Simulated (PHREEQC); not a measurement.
PHREEQC input (Pitzer model, pitzer.dat):

```
SOLUTION 1
  temp 20
  units mol/kgw
  pH 7 charge
  Br 2
  Li 2
END
```

Output (species under 1e-10 mol/kgw left out):

```
Initial solution 1.

-----------------------------Solution composition------------------------------

	Elements           Molality       Moles

	Br                2.000e+00   2.000e+00
	Li                2.000e+00   2.000e+00

----------------------------Description of solution----------------------------

                                       pH  =   6.621      Charge balance
                                       pe  =   4.000
    Specific Conductance (µS/cm,  20°C)  = 108106
                        Density (g/cm³)  =   1.11545
                               Volume (L)  =   1.05222
                        Activity of water  =   0.917
                 Ionic strength (mol/kgw)  =   2.000e+00
                       Mass of water (kg)  =   1.000e+00
                 Total alkalinity (eq/kg)  =   2.107e-16
                       Temperature (°C)  =  20.00
                  Electrical balance (eq)  =  -7.646e-14
 Percent error, 100*(Cat-|An|)/(Cat+|An|)  =  -0.00
                               Iterations  =   6
                         Gamma iterations  =   4
                      Osmotic coefficient  =   1.19935
                         Density of water  =   0.99820
                                  Total H  = 1.110124e+02
                                  Total O  = 5.550622e+01

----------------------------Distribution of species----------------------------

                                                    MacInnes  MacInnes
                                MacInnes       Log       Log       Log    mole V
   Species          Molality    Activity  Molality  Activity     Gamma  cm³/mol

   OH-             1.182e-07   2.621e-08    -6.927    -7.582    -0.654     -0.90
   H+              1.182e-07   2.396e-07    -6.927    -6.621     0.307      0.00
   H2O             5.551e+01   9.172e-01     1.744    -0.038     0.000     18.05
Br            2.000e+00
   Br-             2.000e+00   1.219e+00     0.301     0.086    -0.215     25.40
Li            2.000e+00
   Li+             2.000e+00   3.396e+00     0.301     0.531     0.230     -0.19

------------------------------Saturation indices-------------------------------

  Phase               SI** log IAP   log K(293 K,   1 atm)

  H2O(g)           -1.67     -0.04    1.63  H2O

**For a gas, SI = log10(fugacity). Fugacity = pressure * phi / 1 atm.
  For ideal gases, phi = 1.
```

Precipitation was switched off in this run. Complexes and solids missing from the database can't appear. Rows of some solids may be left out of the saturation table. The pe isn't typed and stays at its default of 4, so the indices of metals, sulfur and redox gases mean little.
